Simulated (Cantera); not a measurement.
Charge: 1 mol C2H5OH, 16 mol H2, held at 2350 K and 32.0 mbar.

Cantera equilibrium calculation (NASA polynomials, part measured and part estimated; ideal gas, pure solids and liquids). Candidate condensed phases: C, C6H6, C7H8, C8H18, H2O; 110 gas species. Kinetics and transport are ignored.

Base state: H2 0.881, H 0.0655, CO 0.0484, C2H2 (acetylene) 0.00486, C2H 1.85e-5, C4H2 1.10e-5 (mole fractions); condensed: C(graphite).

Q: What changes in the equilibrium state with this change: C2H5OH replaced by C3H8?

A: 
```
species            before    after
----------------  -------  -------
H2                  0.881    0.928
H                  0.0655   0.0672
C2H2 (acetylene)  0.00486  0.00512
CO                 0.0484        0
C4H2              1.10e-5  1.16e-5
C2H               1.85e-5  1.89e-5
C(graphite), mol    0.797     2.79
```

Q: What changes in the equilibrium state with this change: C2H5OH replaced by CH4?

A: 
| species | before | after |
|---|---|---|
| H2 | 0.881 | 0.928 |
| H | 0.0655 | 0.0672 |
| C2H2 (acetylene) | 0.00486 | 0.00512 |
| CO | 0.0484 | 0 |
| C4H2 | 1.10e-5 | 1.16e-5 |
| C2H | 1.85e-5 | 1.89e-5 |
| C(graphite), mol | 0.797 | 0.807 |

Q: What changes in the equilibrium state with this change: C2H5OH replaced by acetone?

A: 
| species | before | after |
|---|---|---|
| H2 | 0.881 | 0.881 |
| H | 0.0655 | 0.0655 |
| CO | 0.0484 | 0.0484 |
| C4H2 | 1.10e-5 | 1.10e-5 |
| C2H2 (acetylene) | 0.00486 | 0.00486 |
| C2H | 1.85e-5 | 1.85e-5 |
| C(graphite), mol | 0.797 | 1.80 |
The feed counts by its element totals alone.
